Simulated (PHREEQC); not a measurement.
PHREEQC input (Pitzer model, pitzer.dat):

```
SOLUTION 1
  temp 25
  units mol/kgw
  pH 7 charge
  Cl 0.00615
  Li 0.0037
  S(6) 0.05
  Na 0.10245
END
```

Output:

```
Initial solution 1.

-----------------------------Solution composition------------------------------

	Elements           Molality       Moles

	Cl                6.150e-03   6.150e-03
	Li                3.700e-03   3.700e-03
	Na                1.024e-01   1.024e-01
	S(6)              5.000e-02   5.000e-02

----------------------------Description of solution----------------------------

                                       pH  =   7.189      Charge balance
                                       pe  =   4.000
    Specific Conductance (µS/cm,  25°C)  = 9832
                        Density (g/cm³)  =   1.00360
                               Volume (L)  =   1.00378
                        Activity of water  =   0.998
                 Ionic strength (mol/kgw)  =   1.561e-01
                       Mass of water (kg)  =   1.000e+00
                 Total alkalinity (eq/kg)  =   8.117e-17
                       Temperature (°C)  =  25.00
                  Electrical balance (eq)  =  -2.037e-12
 Percent error, 100*(Cat-|An|)/(Cat+|An|)  =  -0.00
                               Iterations  =   7
                         Gamma iterations  =   3
                      Osmotic coefficient  =   0.82987
                         Density of water  =   0.99704
                                  Total H  = 1.110124e+02
                                  Total O  = 5.570622e+01

----------------------------Distribution of species----------------------------

                                                    MacInnes  MacInnes
                                MacInnes       Log       Log       Log    mole V
   Species          Molality    Activity  Molality  Activity     Gamma  cm³/mol

   OH-             2.138e-07   1.561e-07    -6.670    -6.807    -0.137     -3.60
   H+              9.484e-08   6.470e-08    -7.023    -7.189    -0.166      0.00
   H2O             5.551e+01   9.976e-01     1.744    -0.001     0.000     18.07
Cl            6.150e-03
   Cl-             6.150e-03   4.522e-03    -2.211    -2.345    -0.134     18.41
Li            3.700e-03
   Li+             3.700e-03   2.732e-03    -2.432    -2.563    -0.132     -1.07
Na            1.024e-01
   Na+             1.024e-01   7.335e-02    -0.989    -1.135    -0.145     -0.99
S(6)          5.000e-02
   SO4-2           5.000e-02   1.423e-02    -1.301    -1.847    -0.546     16.23
   HSO4-           1.189e-07   8.774e-08    -6.925    -7.057    -0.132     40.61

------------------------------Saturation indices-------------------------------

  Phase               SI** log IAP   log K(298 K,   1 atm)

  H2O(g)           -1.50     -0.00    1.50  H2O
  Halite           -5.06     -3.48    1.58  NaCl
  Mirabilite       -2.89     -4.13   -1.24  Na2SO4:10H2O
  Thenardite       -3.82     -4.12   -0.30  Na2SO4

**For a gas, SI = log10(fugacity). Fugacity = pressure * phi / 1 atm.
  For ideal gases, phi = 1.
```

No solid was allowed to form. Rows of some solids may be left out of the saturation table. The pe isn't typed and stays at its default of 4, so the indices of metals, sulfur and redox gases mean little.
